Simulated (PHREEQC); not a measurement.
0.67 g of hydrous ferric oxide (600 m²/g; 0.2 weak and 0.005 strong sites per Fe, Dzombak-Morel constants, diffuse double layer) in 1 kg of water with 0.001 mol/kgw of an inert sodium salt and 0.0065 mmol/kgw ZnCl2 and 0.22 mmol/kgw CdCl2, at 25 °C; the pH is set by adding NaOH or the inert anion's acid. O2 is buffered at 0.21 atm. CO2 from the air is kept out. Nothing may precipitate in this run.

Base run: PHREEQC, ion-association model, wateq4f.dat. Each further column changes one thing. The table gives Zn sorbed (%).

```tsv
pH	base	no electrostatic term (-no_edl)	background salt from 0.001 to 0.0001 mol/kgw	oxide from 0.67 to 3.4 g/kgw
4	0.1	0.2	0.1	0.4
4.5	0.5	1.5	0.4	2.5
5	3.3	11.2	3.0	15.2
5.5	16.4	33.4	15.8	51.8
6	36.9	56.1	36.7	82.2
6.5	59.5	86.5	59.5	94.7
7.5	97.6	99.6	97.7	99.9
8	99.7	99.9	99.7	100.0
8.5	99.9	99.9	99.9	100.0
9	100.0	99.8	100.0	100.0
9.5	100.0	98.7	100.0	100.0
10	100.0	89.7	100.0	100.0
```
